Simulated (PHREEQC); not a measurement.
PHREEQC input (ion-association model, wateq4f.dat):

```
SOLUTION 1
  temp 20
  units mmol/kgw
  pH 7 charge
  Cl 2.309
  Al 0.043
  K 0.18
END
```

Output (species under 1e-08 mol/kgw left out):

```
Initial solution 1.

-----------------------------Solution composition------------------------------

	Elements           Molality       Moles

	Al                4.300e-05   4.300e-05
	Cl                2.309e-03   2.309e-03
	K                 1.800e-04   1.800e-04

----------------------------Description of solution----------------------------

                                       pH  =   2.721      Charge balance
                                       pe  =   4.000
                        Activity of water  =   1.000
                 Ionic strength (mol/kgw)  =   2.438e-03
                       Mass of water (kg)  =   1.000e+00
                 Total alkalinity (eq/kg)  =  -2.000e-03
                       Temperature (°C)  =  20.00
                  Electrical balance (eq)  =   2.108e-16
 Percent error, 100*(Cat-|An|)/(Cat+|An|)  =   0.00
                               Iterations  =  12
                                  Total H  = 1.110144e+02
                                  Total O  = 5.550622e+01

----------------------------Distribution of species----------------------------

                                               Log       Log       Log    mole V
   Species          Molality    Activity  Molality  Activity     Gamma  cm³/mol

   H+              2.000e-03   1.902e-03    -2.699    -2.721    -0.022      0.00
   H2O             5.551e+01   9.999e-01     1.744    -0.000     0.000     18.05
Al            4.300e-05
   Al+3            4.287e-05   2.729e-05    -4.368    -4.564    -0.196     (0)
   AlOH+2          1.267e-07   1.026e-07    -6.897    -6.989    -0.092     (0)
Cl            2.309e-03
   Cl-             2.309e-03   2.187e-03    -2.637    -2.660    -0.024     (0)
K             1.800e-04
   K+              1.800e-04   1.705e-04    -3.745    -3.768    -0.024     (0)

------------------------------Saturation indices-------------------------------

  Phase               SI** log IAP   log K(293 K,   1 atm)

  Al(OH)3(a)       -7.53      3.60   11.13  Al(OH)3
  Boehmite         -5.34      3.60    8.94  AlOOH
  Diaspore         -3.59      3.60    7.19  AlOOH
  Gibbsite         -4.80      3.60    8.40  Al(OH)3
  H2(g)           -13.44    -16.57   -3.13  H2
  H2O(g)           -1.64     -0.00    1.64  H2O
  O2(g)           -58.03    -60.88   -2.85  O2

**For a gas, SI = log10(fugacity). Fugacity = pressure * phi / 1 atm.
  For ideal gases, phi = 1.
```

No solid was allowed to form. Rows of some solids may be left out of the saturation table. The pe isn't typed and stays at its default of 4, so the indices of metals, sulfur and redox gases mean little.
